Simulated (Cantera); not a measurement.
Charge: 1 mol Ti(NMe₂)₄, 6.9 mol NH₃, equilibrated at 1452 °C and 6.20 mbar.

Cantera equilibrium calculation (NASA polynomials, part measured and part estimated; ideal gas, pure solids and liquids). Candidate condensed phases: C, C₆H₆, C₇H₈, C₈H₁₈, Ti, TiC, TiN; 93 gas species. The feed counts by its element totals alone. TiC: taken at fixed stoichiometry. The numbers say what is thermodynamically allowed, not how fast it happens.

Base state: H₂ 0.801, N₂ 0.195, H 0.00211, HCN 0.00166, C₂H₂ (acetylene) 7.38e-5, HNC 5.27e-5 (mole fractions); condensed: C(graphite) + TiC(s).

Task: What changes in the equilibrium state with this change: temperature from 1452 °C to 902 °C?

Result: 
```json
[
 {"species": "H₂", "before": "0.801", "after": "0.819"},
 {"species": "N₂", "before": "0.195", "after": "0.181"},
 {"species": "CH₄", "before": "3.97e-6", "after": "7.96e-5"},
 {"species": "H", "before": "0.00211", "after": "1.41e-6"},
 {"species": "C₂H₂ (acetylene)", "before": "7.38e-5", "after": "5.21e-8"},
 {"species": "HNC", "before": "5.27e-5", "after": "9.49e-8"},
 {"species": "HCN", "before": "0.00166", "after": "2.16e-5"},
 {"species": "C(graphite), mol", "before": "6.95", "after": "8.00"},
 {"species": "TiC(s), mol", "before": "1.00", "after": "0"},
 {"species": "TiN(s), mol", "before": "0", "after": "1.00"}
]
```
TiN: taken at fixed stoichiometry.
